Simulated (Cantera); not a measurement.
Input: 1 mol SiH4, a varied amount of O3, 8.3 mol N2, at 7.50 Torr.

These are equilibrium values from Cantera (NASA tables, ideal gas, pure condensed phases), not measurements of a reactor. Candidate condensed phases: H2O, Si, SiO2, Si2N2O, Si3N4; 35 gas species. N2 is the only nitrogen source here; it is nearly inert below about 1500 K, so the nitride shown seldom forms there in practice. Mutual solubility and eutectic melting of coexisting phases are not modelled. The tables hold silica as quartz up to 1696 K and as liquid above; real silica turns to tridymite and cristobalite and melts near 1996 K. Rates play no part.

Question: What condenses at these points (T in °C, n(O3) in mol): (1277, 0.22); (1352, 0.3); (1427, 0.087); (1202, 0.56); (1427, 0.56); (1277, 0.3); (1377, 0.22)?

Answer: 
```
T (°C)  n(O3) in mol  condensed phases  Si condensed (%)
------  ------------  ----------------  ----------------
1277            0.22     SiO2 + Si2N2O              96.0
1352             0.3     SiO2 + Si2N2O              74.8
1427           0.087    Si2N2O + Si3N4              96.5
1202            0.56     SiO2 + Si2N2O              99.4
1427            0.56              SiO2              67.8
1277             0.3     SiO2 + Si2N2O              95.9
1377            0.22            Si2N2O              68.0
```
